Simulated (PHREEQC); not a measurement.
PHREEQC input (ion-association model, phreeqc.dat):

```
SOLUTION 1
  temp 25
  units mol/kgw
  pH 7 charge
  F 0.1926
  Si 0.031
  N(-3) 0.062
  Cl 0.0032
END
```

Output:

```
Initial solution 1.

-----------------------------Solution composition------------------------------

	Elements           Molality       Moles

	Cl                3.200e-03   3.200e-03
	F                 1.926e-01   1.926e-01
	N(-3)             6.200e-02   6.200e-02
	Si                3.100e-02   3.100e-02

----------------------------Description of solution----------------------------

                                       pH  =   2.433      Charge balance
                                       pe  =   4.000
    Specific Conductance (µS/cm,  25°C)  = 5419
                        Density (g/cm³)  =   1.00020
                               Volume (L)  =   1.00557
                        Activity of water  =   0.998
                 Ionic strength (mol/kgw)  =   9.743e-02
                       Mass of water (kg)  =   1.000e+00
                 Total alkalinity (eq/kg)  =  -1.338e-01
                       Temperature (°C)  =  25.00
                  Electrical balance (eq)  =  -2.585e-13
 Percent error, 100*(Cat-|An|)/(Cat+|An|)  =  -0.00
                               Iterations  =  21
                                  Total H  = 1.112705e+02
                                  Total O  = 5.550637e+01

----------------------------Distribution of species----------------------------

                                               Log       Log       Log    mole V
   Species          Molality    Activity  Molality  Activity     Gamma  cm³/mol

   H+              4.470e-03   3.694e-03    -2.350    -2.433    -0.083      0.00
   OH-             3.582e-12   2.735e-12   -11.446   -11.563    -0.117     -3.74
   H2O             5.551e+01   9.982e-01     1.744    -0.001     0.000     18.07
Cl            3.200e-03
   Cl-             3.200e-03   2.459e-03    -2.495    -2.609    -0.114     18.33
F             1.926e-01
   SiF6-2          3.096e-02   1.174e-02    -1.509    -1.930    -0.421     43.63
   HF              5.458e-03   5.581e-03    -2.263    -2.253     0.010     12.50
   F-              1.319e-03   1.007e-03    -2.880    -2.997    -0.117     -1.05
   HF2-            2.757e-05   2.158e-05    -4.560    -4.666    -0.106     22.33
H(0)          1.889e-16
   H2              9.445e-17   9.660e-17   -16.025   -16.015     0.010     28.61
N(-3)         6.200e-02
   NH4+            6.200e-02   4.631e-02    -1.208    -1.334    -0.127     18.17
   NH3             6.986e-09   7.145e-09    -8.156    -8.146     0.010     24.42
O(0)          0.000e+00
   O2              0.000e+00   0.000e+00   -60.361   -60.352     0.010     30.40
Si            3.100e-02
   SiF6-2          3.096e-02   1.174e-02    -1.509    -1.930    -0.421     43.63
   H4SiO4          3.868e-05   3.956e-05    -4.412    -4.403     0.010     52.08
   H3SiO4-         2.048e-12   1.579e-12   -11.689   -11.802    -0.113     28.24
   H2SiO4-2        7.473e-23   2.908e-23   -22.127   -22.536    -0.410     (0)

------------------------------Saturation indices-------------------------------

  Phase               SI** log IAP   log K(298 K,   1 atm)

  Chalcedony       -0.85     -4.40   -3.55  SiO2
  H2(g)           -12.91    -16.02   -3.10  H2
  H2O(g)           -1.50     -0.00    1.50  H2O
  NH3(g)           -9.94     -8.15    1.80  NH3
  O2(g)           -57.46    -60.35   -2.89  O2
  Quartz           -0.42     -4.40   -3.98  SiO2
  SiO2(a)          -1.69     -4.40   -2.71  SiO2

**For a gas, SI = log10(fugacity). Fugacity = pressure * phi / 1 atm.
  For ideal gases, phi = 1.
```

No solid was allowed to form. Species that the database lacks are ignored. SiF6-2 is the database's only silicon fluoride. Rows of some solids may be left out of the saturation table. The pe isn't typed and stays at its default of 4, so the indices of metals, sulfur and redox gases mean little. The printed conductance leaves out ions that have no diffusion coefficient in the database.
